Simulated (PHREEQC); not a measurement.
PHREEQC input (ion-association model, phreeqc.dat):

```
SOLUTION_MASTER_SPECIES
  Tma  Tma+  0  Tma  74.145  # tetramethylammonium, taken as a free cation
SOLUTION_SPECIES
  Tma+ = Tma+
    -log_k 0
    -gamma 4.0 0
SOLUTION 1
  temp 25
  units mol/kgw
  pH 7 charge
  Na 0.18
  B 0.0051
  Cl 0.016
  Tma 0.016
END
```

Output:

```
Initial solution 1.

-----------------------------Solution composition------------------------------

	Elements           Molality       Moles

	B                 5.100e-03   5.100e-03
	Cl                1.600e-02   1.600e-02
	Na                1.800e-01   1.800e-01
	Tma               1.600e-02   1.600e-02

----------------------------Description of solution----------------------------

                                       pH  =  13.091      Charge balance
                                       pe  =   4.000
    Specific Conductance (µS/cm,  25°C)  = 35409
                        Density (g/cm³)  =   1.00668
                               Volume (L)  =   1.00248
                        Activity of water  =   0.993
                 Ionic strength (mol/kgw)  =   1.960e-01
                       Mass of water (kg)  =   1.000e+00
                 Total alkalinity (eq/kg)  =   1.800e-01
                       Temperature (°C)  =  25.00
                  Electrical balance (eq)  =  -6.065e-10
 Percent error, 100*(Cat-|An|)/(Cat+|An|)  =  -0.00
                               Iterations  =  10
                                  Total H  = 1.111975e+02
                                  Total O  = 5.569642e+01

----------------------------Distribution of species----------------------------

                                               Log       Log       Log    mole V
   Species          Molality    Activity  Molality  Activity     Gamma  cm³/mol

   OH-             1.749e-01   1.239e-01    -0.757    -0.907    -0.150     -3.51
   H+              1.016e-13   8.113e-14   -12.993   -13.091    -0.098      0.00
   H2O             5.551e+01   9.933e-01     1.744    -0.003     0.000     18.07
B             5.100e-03
   H2BO3-          5.099e-03   3.811e-03    -2.292    -2.419    -0.127     (0)
   H3BO3           5.136e-07   5.373e-07    -6.289    -6.270     0.020     39.23
Cl            1.600e-02
   Cl-             1.600e-02   1.147e-02    -1.796    -1.940    -0.144     18.45
H(0)          8.909e-38
   H2              4.454e-38   4.660e-38   -37.351   -37.332     0.020     28.61
Na            1.800e-01
   Na+             1.800e-01   1.348e-01    -0.745    -0.870    -0.126     -0.94
   NaOH            1.597e-12   1.670e-12   -11.797   -11.777     0.020     (0)
O(0)          3.621e-18
   O2              1.811e-18   1.894e-18   -17.742   -17.723     0.020     30.40
Tma           1.600e-02
   Tma+            1.600e-02   1.152e-02    -1.796    -1.939    -0.143     (0)

------------------------------Saturation indices-------------------------------

  Phase               SI** log IAP   log K(298 K,   1 atm)

  H2(g)           -34.23    -37.33   -3.10  H2
  H2O(g)           -1.51     -0.00    1.50  H2O
  Halite           -4.38     -2.81    1.57  NaCl
  O2(g)           -14.83    -17.72   -2.89  O2

**For a gas, SI = log10(fugacity). Fugacity = pressure * phi / 1 atm.
  For ideal gases, phi = 1.
```

Precipitation was switched off in this run. Species that the database lacks are ignored. (CH3)4N+ isn't in the database: it is added as a free cation with an ion size of 4 Å. Rows of some solids may be left out of the saturation table. The pe isn't typed and stays at its default of 4, so the indices of metals, sulfur and redox gases mean little. The printed conductance leaves out ions that have no diffusion coefficient in the database.
